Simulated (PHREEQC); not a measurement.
## Brackish or sea water: an equilibrium model

A made-up water analysis in mg/L, 25 °C, pH 8.11, pe 0.1:

| constituent | mg/L |
|---|---|
| Na | 8830 |
| K | 1030 |
| Ca | 12.2 |
| Mg | 1910 |
| Cl | 13700 |
| S(6) as SO4 | 8710 |
| Alkalinity as HCO3 | 28.7 |
| Sr | 39.6 |
| Fe(2) | 22.4 |
| Si as SiO2 | 90.1 |

Valence states are taken as typed.

Model: ion-association model, phreeqc.dat, run in PHREEQC.

No solid was allowed to form.

Task: What ionic strength does the model give?

Result: ionic strength 0.615 mol/kgw.

Task: In which forms is Sr present?

Result: Sr+2 73 %, SrSO4 27 % of the Sr.

The solution is supersaturated, for example in Siderite, Celestite, so a real one may precipitate; this is no full list. Species that the database lacks are ignored.
